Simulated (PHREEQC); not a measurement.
Part of a PHREEQC output (ion-association model, phreeqc.dat) (species under 1e-09 mol/kgw left out):

```
Initial solution 1.

-----------------------------Solution composition------------------------------

	Elements           Molality       Moles

	C(4)              1.698e-05   1.698e-05  Equilibrium with CO2(g)
	Cl                5.400e-03   5.400e-03
	Mg                2.700e-03   2.700e-03
	Na                1.620e-04   1.620e-04
	S(6)              8.100e-05   8.100e-05
	Si                2.100e-07   2.100e-07

----------------------------Description of solution----------------------------

                                       pH  =   5.624      Charge balance
                                       pe  =   4.000
    Specific Conductance (µS/cm,  15°C)  = 511
                        Density (g/cm³)  =   0.99933
                               Volume (L)  =   1.00094
                        Activity of water  =   1.000
                 Ionic strength (mol/kgw)  =   8.284e-03
                       Mass of water (kg)  =   1.000e+00
                 Total alkalinity (eq/kg)  =  -1.945e-16
                       Total CO2 (mol/kg)  =   1.698e-05
                       Temperature (°C)  =  15.00
                  Electrical balance (eq)  =   1.360e-16
 Percent error, 100*(Cat-|An|)/(Cat+|An|)  =   0.00
                               Iterations  =  19
                                  Total H  = 1.110124e+02
                                  Total O  = 5.550658e+01

----------------------------Distribution of species----------------------------

                                               Log       Log       Log    mole V
   Species          Molality    Activity  Molality  Activity     Gamma  cm³/mol

   H+              2.581e-06   2.376e-06    -5.588    -5.624    -0.036      0.00
   OH-             2.100e-09   1.909e-09    -8.678    -8.719    -0.041     -4.57
   H2O             5.551e+01   9.999e-01     1.744    -0.000     0.000     18.03
C(4)          1.698e-05
   CO2             1.439e-05   1.442e-05    -4.842    -4.841     0.001     33.93
   HCO3-           2.533e-06   2.314e-06    -5.596    -5.636    -0.039     23.84
   MgHCO3+         5.398e-08   4.914e-08    -7.268    -7.309    -0.041      5.18
Cl            5.400e-03
   Cl-             5.400e-03   4.913e-03    -2.268    -2.309    -0.041     17.73
Mg            2.700e-03
   Mg+2            2.685e-03   1.877e-03    -2.571    -2.726    -0.155    -21.27
   MgSO4           1.531e-05   1.534e-05    -4.815    -4.814     0.001      5.40
   MgHCO3+         5.398e-08   4.914e-08    -7.268    -7.309    -0.041      5.18
   MgOH+           1.231e-09   1.127e-09    -8.910    -8.948    -0.038     (0)
Na            1.620e-04
   Na+             1.620e-04   1.477e-04    -3.791    -3.831    -0.040     -2.00
   NaSO4-          3.452e-08   3.153e-08    -7.462    -7.501    -0.039     14.43
S(6)          8.100e-05
   SO4-2           6.565e-05   4.549e-05    -4.183    -4.342    -0.159     13.09
   MgSO4           1.531e-05   1.534e-05    -4.815    -4.814     0.001      5.40
   NaSO4-          3.452e-08   3.153e-08    -7.462    -7.501    -0.039     14.43
   HSO4-           9.362e-09   8.527e-09    -8.029    -8.069    -0.041     39.50
Si            2.100e-07
   H4SiO4          2.100e-07   2.104e-07    -6.678    -6.677     0.001     53.05

------------------------------Saturation indices-------------------------------

  Phase               SI** log IAP   log K(288 K,   1 atm)

  Chalcedony       -3.01     -6.68   -3.67  SiO2
  Chrysotile      -21.27     12.21   33.48  Mg3Si2O5(OH)4
  CO2(g)           -3.50     -4.84   -1.34  CO2	 Pressure   0.0 atm, phi 1.000
  H2(g)           -19.28    -22.35   -3.07  H2
  H2O(g)           -1.77     -0.00    1.77  H2O
  Halite           -7.70     -6.14    1.56  NaCl
  O2(g)           -48.20    -51.01   -2.81  O2
  Quartz           -2.54     -6.68   -4.13  SiO2
  Sepiolite       -19.02     -2.99   16.03  Mg2Si3O7.5OH:3H2O
  Sepiolite(d)    -21.65     -2.99   18.66  Mg2Si3O7.5OH:3H2O
  SiO2(a)          -3.88     -6.68   -2.80  SiO2
  Talc            -23.72     -1.14   22.58  Mg3Si4O10(OH)2

**For a gas, SI = log10(fugacity). Fugacity = pressure * phi / 1 atm.
  For ideal gases, phi = 1.
```

Q: What share of the S does its main species hold, and what mean charge does dissolved S carry?

A: SO4-2 holds 81 % of the S; over all its species the charge per S is -1.62.

Precipitation was switched off in this run. Complexes and solids missing from the database can't appear. Rows of some solids may be left out of the saturation table. The pe isn't typed and stays at its default of 4, so the indices of metals, sulfur and redox gases mean little. Solids whose constants lack an enthalpy keep their 25 °C log K in the table.
